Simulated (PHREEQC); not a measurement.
Part of a PHREEQC output (ion-association model, phreeqc.dat) (species under 1e-09 mol/kgw left out):

```
Initial solution 1.

-----------------------------Solution composition------------------------------

	Elements           Molality       Moles

	Ca                1.800e-04   1.800e-04
	Na                5.000e-01   5.000e-01
	S(6)              2.502e-01   2.502e-01
	Si                1.600e-04   1.600e-04

----------------------------Description of solution----------------------------

                                       pH  =   6.775      Charge balance
                                       pe  =   4.000
    Specific Conductance (µS/cm,  65°C)  = 57318
                        Density (g/cm³)  =   1.01030
                               Volume (L)  =   1.02499
                        Activity of water  =   0.989
                 Ionic strength (mol/kgw)  =   5.898e-01
                       Mass of water (kg)  =   1.000e+00
                 Total alkalinity (eq/kg)  =   7.124e-17
                       Temperature (°C)  =  65.00
                  Electrical balance (eq)  =   6.106e-16
 Percent error, 100*(Cat-|An|)/(Cat+|An|)  =   0.00
                               Iterations  =   8
                                  Total H  = 1.110131e+02
                                  Total O  = 5.650758e+01

----------------------------Distribution of species----------------------------

                                               Log       Log       Log    mole V
   Species          Molality    Activity  Molality  Activity     Gamma  cm³/mol

   OH-             1.236e-06   7.399e-07    -5.908    -6.131    -0.223     -2.42
   H+              2.253e-07   1.679e-07    -6.647    -6.775    -0.128      0.00
   H2O             5.551e+01   9.886e-01     1.744    -0.005     0.000     18.37
Ca            1.800e-04
   CaSO4           1.031e-04   1.181e-04    -3.987    -3.928     0.059      8.45
   Ca+2            7.688e-05   1.746e-05    -4.114    -4.758    -0.644    -16.56
Na            5.000e-01
   Na+             4.198e-01   2.915e-01    -0.377    -0.535    -0.158      0.60
   NaSO4-          8.025e-02   5.335e-02    -1.096    -1.273    -0.177     18.85
S(6)          2.502e-01
   SO4-2           1.698e-01   2.920e-02    -0.770    -1.535    -0.765     19.92
   NaSO4-          8.025e-02   5.335e-02    -1.096    -1.273    -0.177     18.85
   CaSO4           1.031e-04   1.181e-04    -3.987    -3.928     0.059      8.45
   HSO4-           1.782e-06   1.284e-06    -5.749    -5.891    -0.142     42.31
Si            1.600e-04
   H4SiO4          1.592e-04   1.824e-04    -3.798    -3.739     0.059     49.88
   H3SiO4-         7.710e-07   4.768e-07    -6.113    -6.322    -0.209     28.85

------------------------------Saturation indices-------------------------------

  Phase               SI** log IAP   log K(338 K,   1 atm)

  Chalcedony       -0.59     -3.73   -3.14  SiO2
  Gypsum           -1.63     -6.30   -4.67  CaSO4:2H2O
  H2(g)           -21.71    -24.85   -3.14  H2
  H2O(g)           -0.62     -0.00    0.61  H2O
  O2(g)           -28.23    -31.30   -3.08  O2
  Quartz           -0.27     -3.73   -3.46  SiO2
  SiO2(a)          -1.31     -3.73   -2.42  SiO2

**For a gas, SI = log10(fugacity). Fugacity = pressure * phi / 1 atm.
  For ideal gases, phi = 1.
```

Question: What share of the Na does its main species hold, and what mean charge does dissolved Na carry?

Answer: Na+ holds 84 % of the Na; over all its species the charge per Na is 0.68.

Precipitation was switched off in this run. Species that the database lacks are ignored. Away from 25 °C the constants follow the database's enthalpies or fits; those with neither stay at their 25 °C values. Rows of some solids may be left out of the saturation table. The pe isn't typed and stays at its default of 4, so the indices of metals, sulfur and redox gases mean little. Solids whose constants lack an enthalpy keep their 25 °C log K in the table.
